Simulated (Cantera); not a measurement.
Standard-state values (1 bar) from the NASA 1993 polynomials, evaluated with Cantera. Values are per mole of reaction as written; species without (g) are pure solids or liquids, kept so even where they would boil at 1 bar.

2 Li(g) + NO(g) → N(g) + Li2O, with ΔH° = -535.9 kJ and ΔS° = -297.1 J/K at 300 K.

Question: How far is the shortcut ΔG° ≈ ΔH°(300 K) − T·ΔS°(300 K) from the full temperature-dependent value at 900, 1000, 1100, 1200, 1300, 1400, 1500, 1600, 1700, 1800, 1900 K?

Answer: 
| T (K) | shortcut (kJ) | full (kJ) | difference (kJ) | difference in log10 K | condensed phases |
|---|---|---|---|---|---|
| 900 | -268.5 | -274.3 | 5.8 | -0.34 | Li2O(s) |
| 1000 | -238.8 | -246.8 | 7.9 | -0.41 | Li2O(s) |
| 1100 | -209.1 | -219.1 | 10.0 | -0.47 | Li2O(s) |
| 1200 | -179.4 | -192.2 | 12.8 | -0.56 | Li2O(s) |
| 1300 | -149.7 | -165.5 | 15.8 | -0.64 | Li2O(s) |
| 1400 | -120.0 | -139.2 | 19.2 | -0.72 | Li2O(s) |
| 1500 | -90.3 | -113.1 | 22.8 | -0.79 | Li2O(s) |
| 1600 | -60.6 | -87.3 | 26.7 | -0.87 | Li2O(s) |
| 1700 | -30.9 | -61.8 | 30.9 | -0.95 | Li2O(s) |
| 1800 | -1.2 | -36.5 | 35.3 | -1.02 | Li2O(s) |
| 1900 | 28.5 | -13.2 | 41.7 | -1.15 | Li2O(l) |
The shortcut ignores heat capacities and the phase changes listed.
